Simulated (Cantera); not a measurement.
# Adiabatic ignition

An adiabatic, constant-volume homogeneous reactor starts with 2.52 % C2H4, 20.5 % O2, 77.0 % N2, equivalence ratio 0.37, at 1550 K and 10.0 bar.

Cantera simulation using GRI-Mech 3.0 (53 species, 325 reactions); the numbers are that mechanism's predictions, not measurements. GRI-Mech 3.0 was tuned for natural gas; its chemistry of ethylene as a main component is partial and can be far from experiment.

```tsv
t (s)	T (K)	P (bar)	x C2H4	x O2	x CO2	x CH2O	x C2H	x HO2
2.00e-6	1550	10.0	0.0252	0.205	4.17e-10	4.60e-7	<1e-12	1.77e-6
8.89e-6	2405	15.8	<1e-12	0.130	0.0342	7.93e-11	<1e-12	2.82e-5
3.95e-5	2597	16.8	<1e-12	0.127	0.0483	4.11e-12	<1e-12	1.73e-5
0.000175	2593	16.8	<1e-12	0.126	0.0483	3.98e-12	<1e-12	1.71e-5
0.000780	2579	16.7	<1e-12	0.123	0.0484	3.59e-12	<1e-12	1.63e-5
0.00346	2558	16.6	<1e-12	0.119	0.0486	3.05e-12	<1e-12	1.50e-5
0.0154	2554	16.5	<1e-12	0.118	0.0486	2.95e-12	<1e-12	1.48e-5
0.0684	2554	16.5	<1e-12	0.118	0.0486	2.95e-12	<1e-12	1.48e-5
0.304	2554	16.5	<1e-12	0.118	0.0486	2.95e-12	<1e-12	1.48e-5
1.35	2554	16.5	<1e-12	0.118	0.0486	2.95e-12	<1e-12	1.48e-5
6.00	2554	16.5	<1e-12	0.118	0.0486	2.95e-12	<1e-12	1.48e-5
```
x: mole fraction; the columns are a selection and need not sum to one.

```
Quantity                                                           Value
---------------------------------  -------------------------------------
time of steepest temperature rise                                5.81 µs
temperature at 6.00 s                                             2554 K
equilibrium temperature                                           2554 K
x(C2H4) at 6.00 s                  <1e-12 (gas-phase equilibrium <1e-12)
x(O2) at 6.00 s                      0.118 (gas-phase equilibrium 0.118)
x(CO2) at 6.00 s                   0.0486 (gas-phase equilibrium 0.0486)
```
